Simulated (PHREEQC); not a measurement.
PHREEQC input (ion-association model, phreeqc.dat):

```
SOLUTION 1
  temp 25
  units mol/kgw
  pH 7 charge
  F 0.028
  Li 0.028
  S(6) 0.11
  Cl 0.0073
  Na 0.0073
END
```

Output (species under 1e-10 mol/kgw left out):

```
Initial solution 1.

-----------------------------Solution composition------------------------------

	Elements           Molality       Moles

	Cl                7.300e-03   7.300e-03
	F                 2.800e-02   2.800e-02
	Li                2.800e-02   2.800e-02
	Na                7.300e-03   7.300e-03
	S(6)              1.100e-01   1.100e-01

----------------------------Description of solution----------------------------

                                       pH  =   1.062      Charge balance
                                       pe  =   4.000
    Specific Conductance (µS/cm,  25°C)  = 37663
                        Density (g/cm³)  =   1.00467
                               Volume (L)  =   1.00724
                        Activity of water  =   0.995
                 Ionic strength (mol/kgw)  =   1.661e-01
                       Mass of water (kg)  =   1.000e+00
                 Total alkalinity (eq/kg)  =  -2.200e-01
                       Temperature (°C)  =  25.00
                  Electrical balance (eq)  =  -3.870e-12
 Percent error, 100*(Cat-|An|)/(Cat+|An|)  =  -0.00
                               Iterations  =   9
                                  Total H  = 1.112324e+02
                                  Total O  = 5.594622e+01

----------------------------Distribution of species----------------------------

                                               Log       Log       Log    mole V
   Species          Molality    Activity  Molality  Activity     Gamma  cm³/mol

   H+              1.077e-01   8.671e-02    -0.968    -1.062    -0.094      0.00
   H2O             5.551e+01   9.951e-01     1.744    -0.002     0.000     18.07
Cl            7.300e-03
   Cl-             7.300e-03   5.324e-03    -2.137    -2.274    -0.137     18.42
F             2.800e-02
   HF              2.763e-02   2.871e-02    -1.559    -1.542     0.017     12.50
   F-              3.058e-04   2.207e-04    -3.515    -3.656    -0.142     -0.96
   HF2-            3.222e-05   2.431e-05    -4.492    -4.614    -0.122     22.42
   NaF             6.510e-07   6.764e-07    -6.186    -6.170     0.017      7.26
Li            2.800e-02
   Li+             2.709e-02   2.077e-02    -1.567    -1.683    -0.115     -1.06
   LiSO4-          9.147e-04   6.867e-04    -3.039    -3.163    -0.125     (0)
Na            7.300e-03
   Na+             7.033e-03   5.325e-03    -2.153    -2.274    -0.121     -0.98
   NaSO4-          2.668e-04   2.021e-04    -3.574    -3.694    -0.121     17.17
   NaF             6.510e-07   6.764e-07    -6.186    -6.170     0.017      7.26
S(6)          1.100e-01
   HSO4-           8.461e-02   6.385e-02    -1.073    -1.195    -0.122     40.62
   SO4-2           2.421e-02   7.574e-03    -1.616    -2.121    -0.505     15.93
   LiSO4-          9.147e-04   6.867e-04    -3.039    -3.163    -0.125     (0)
   NaSO4-          2.668e-04   2.021e-04    -3.574    -3.694    -0.121     17.17

------------------------------Saturation indices-------------------------------

  Phase               SI** log IAP   log K(298 K,   1 atm)

  H2(g)           -10.17    -13.27   -3.10  H2
  H2O(g)           -1.50     -0.00    1.50  H2O
  Halite           -6.12     -4.55    1.57  NaCl
  O2(g)           -62.94    -65.84   -2.89  O2

**For a gas, SI = log10(fugacity). Fugacity = pressure * phi / 1 atm.
  For ideal gases, phi = 1.
```

Precipitation was switched off in this run. Rows of some solids may be left out of the saturation table. The pe isn't typed and stays at its default of 4, so the indices of metals, sulfur and redox gases mean little.
